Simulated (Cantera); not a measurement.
An adiabatic, constant-volume homogeneous reactor starts with 3.00 % C2H4, 14.3 % O2, 82.7 % N2, at 1200 K and 2.70 bar.

Detailed kinetics in Cantera: GRI-Mech 3.0 (53 species, 325 reactions). GRI-Mech 3.0 was tuned for natural gas; its chemistry of ethylene as a main component is partial and can be far from experiment.

Predict: time of steepest temperature rise; temperature at 3.00 s; equilibrium temperature; x(O2) at 3.00 s; x(OH) at 3.00 s; x(CO2) at 3.00 s.


```json
{
 "time_of_steepest_temperature_rise": "0.606 ms",
 "temperature at 3.00 s": "2446 K",
 "equilibrium_temperature": "2446 K",
 "x(O2) at 3.00 s": "0.0477 (gas-phase equilibrium 0.0477)",
 "x(OH) at 3.00 s": "0.00416 (gas-phase equilibrium 0.00416)",
 "x(CO2) at 3.00 s": "0.0567 (gas-phase equilibrium 0.0567)"
}
```
